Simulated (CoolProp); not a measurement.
A single-stage vapour-compression cycle with R1123: evaporating at 211.15 K (dew point), condensing at 248.15 K (bubble point), superheat 10 K, subcooling 2 K, compressor efficiency 0.75, no pressure losses. Each further row changes one setting.

Computed with CoolProp (reference Helmholtz-energy equation of state, Akasaka 2020).

| case | cooling COP | pressure ratio | discharge temperature (K) | refrigerating effect (kJ/kg) | volumetric capacity (kJ/m³) |
|---|---|---|---|---|---|
| as stated | 3.65 | 4.95 | 292.9 | 187 | 838 |
| evaporating temperature 216.15 K | 4.41 | 3.84 | 286.9 | 190 | 1080 |
| condensing temperature 243.15 K | 4.32 | 4.12 | 284.4 | 194 | 868 |
| subcooling 7 K | 3.78 | 4.95 | 292.9 | 194 | 868 |
| superheat 20 K | 3.62 | 4.95 | 303.8 | 194 | 829 |
| compressor efficiency 0.65 | 3.16 | 4.95 | 301.7 | 187 | 838 |
